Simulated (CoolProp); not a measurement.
CF3OCH3 (HFE-143m) at several states: Z from the reference equation and from simpler models built on Tc = 104.8 °C, pc = 3.645 MPa, ω = 0.289; each cubic takes its own stable root.

Model: reference Helmholtz-energy equation of state, Akasaka 2012, in CoolProp.

```csv
T (°C),p (MPa),phase,reference,van der Waals,Soave-Redlich-Kwong,Peng-Robinson
35.45,2.93,liquid,…,0.1881,0.1282,0.1132
52.75,7.2,liquid,…,…,0.3047,0.2703
138.15,0.299,gas,0.9773,0.9799,0.9790,0.9762
14.15,7.2,liquid,…,0.4460,…,0.2724
```

Problem. Complete the blanks.

Solution. 
- 35.45, reference: 0.1067
- 52.75, reference: 0.2554
- 52.75, van der Waals: 0.4253
- 14.15, reference: 0.2607
- 14.15, Soave-Redlich-Kwong: 0.3074
